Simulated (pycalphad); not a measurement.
CALPHAD calculation (pycalphad, COST 507 light-alloy database (1999)), 1 atm. The database dates from 1999; later assessments differ in places, in temperatures and in the compounds included.

Task: Which phases does Si-92 at.% Sn hold at 751 °C, with what compositions and amounts?

Result: diamond (Si) with <0.01 at.% Sn and liquid with 99.56 at.% Sn. The lever rule gives (92 − 0.0)/(99.6 − 0.0) = 0.92 of liquid and 0.08 of diamond (Si).

Task: Which phases does Si-10 at.% Sn hold at 1306 °C, with what compositions and amounts?

Result: diamond (Si) with <0.01 at.% Sn and liquid with 65.5 at.% Sn. The lever rule gives (10 − 0.0)/(65.5 − 0.0) = 0.15 of liquid and 0.85 of diamond (Si).

Task: Which phases does Si-36 at.% Sn hold at 1121 °C, with what compositions and amounts?

Result: diamond (Si) with <0.01 at.% Sn and liquid with 92.8 at.% Sn. The lever rule gives (36 − 0.0)/(92.8 − 0.0) = 0.39 of liquid and 0.61 of diamond (Si).

Task: Which phases does Si-57 at.% Sn hold at 844 °C, with what compositions and amounts?

Result: diamond (Si) with <0.01 at.% Sn and liquid with 99.03 at.% Sn. The lever rule gives (57 − 0.0)/(99.0 − 0.0) = 0.58 of liquid and 0.42 of diamond (Si).
